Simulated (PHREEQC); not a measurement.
PHREEQC input (ion-association model, wateq4f.dat):

```
SOLUTION 1
  temp 20
  units mol/kgw
  pH 7 charge
  F 0.15
  N(-3) 0.075
END
```

Output (species under 1e-12 mol/kgw left out):

```
Initial solution 1.

-----------------------------Solution composition------------------------------

	Elements           Molality       Moles

	F                 1.500e-01   1.500e-01
	N(-3)             7.500e-02   7.500e-02

----------------------------Description of solution----------------------------

                                       pH  =   3.151      Charge balance
                                       pe  =   4.000
                        Activity of water  =   0.996
                 Ionic strength (mol/kgw)  =   7.584e-02
                       Mass of water (kg)  =   1.000e+00
                 Total alkalinity (eq/kg)  =  -7.500e-02
                       Temperature (°C)  =  20.00
                  Electrical balance (eq)  =  -1.316e-13
 Percent error, 100*(Cat-|An|)/(Cat+|An|)  =  -0.00
                               Iterations  =   8
                                  Total H  = 1.113874e+02
                                  Total O  = 5.550622e+01

----------------------------Distribution of species----------------------------

                                               Log       Log       Log    mole V
   Species          Molality    Activity  Molality  Activity     Gamma  cm³/mol

   H+              8.435e-04   7.066e-04    -3.074    -3.151    -0.077      0.00
   OH-             1.222e-11   9.574e-12   -10.913   -11.019    -0.106     (0)
   H2O             5.551e+01   9.965e-01     1.744    -0.002     0.000     18.05
F             1.500e-01
   F-              6.429e-02   5.038e-02    -1.192    -1.298    -0.106     (0)
   HF              4.800e-02   4.885e-02    -1.319    -1.311     0.008     (0)
   HF2-            1.155e-02   9.055e-03    -1.937    -2.043    -0.106     (0)
   H2F2            7.301e-03   7.430e-03    -2.137    -2.129     0.008     (0)
N(-3)         7.500e-02
   NH4+            7.500e-02   5.989e-02    -1.125    -1.223    -0.098     (0)
   NH3             3.372e-08   3.372e-08    -7.472    -7.472     0.000     (0)

------------------------------Saturation indices-------------------------------

  Phase               SI** log IAP   log K(293 K,   1 atm)

  H2(g)           -14.30    -17.43   -3.13  H2
  H2O(g)           -1.64     -0.00    1.64  H2O
  NH3(g)           -9.34     -7.47    1.87  NH3
  O2(g)           -56.31    -59.17   -2.85  O2

**For a gas, SI = log10(fugacity). Fugacity = pressure * phi / 1 atm.
  For ideal gases, phi = 1.
```

Precipitation was switched off in this run. wateq4f.dat counts part of the HF as a dimer, H2F2, which phreeqc.dat doesn't know; its constant is uncertain. Rows of some solids may be left out of the saturation table. The pe isn't typed and stays at its default of 4, so the indices of metals, sulfur and redox gases mean little.
